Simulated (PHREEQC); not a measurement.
Predominance of Mn at 25 °C: total Mn 0.001 mol/kgw, F 0.00038, in an inert sodium salt; pH is set by adding NaOH or an inert acid, and the ionic strength runs from 0.11 to 0.25 mol/kgw over the map. No CO2 enters from the air. The second axis is pe, inside the stability field of water, with full redox equilibrium. Solids allowed: Pyrochroite, Pyrolusite, Manganite, Hausmannite, Bixbyite. Others were left out.  Each point names the form that holds most of the Mn.

Computed with PHREEQC (ion-association model, wateq4f.dat).

Which form predominates at each of these points? (1) pH 2, pe 8 (Eh 0.47 V); (2) pH 9, pe 9 (Eh 0.53 V); (3) pH 12, pe -10 (Eh -0.59 V); (4) pH 1, pe 6 (Eh 0.35 V); (5) pH 11, pe -7 (Eh -0.41 V); (6) pH 11, pe -1 (Eh -0.06 V); (7) pH 12, pe 6 (Eh 0.35 V).

(1) Mn+2; (2) Pyrolusite (solid); (3) Pyrochroite (solid); (4) Mn+2; (5) Pyrochroite (solid); (6) Hausmannite (solid); (7) Pyrolusite (solid).

Phases and species missing from the database can't appear, and slow reactions may keep a real system off this map.
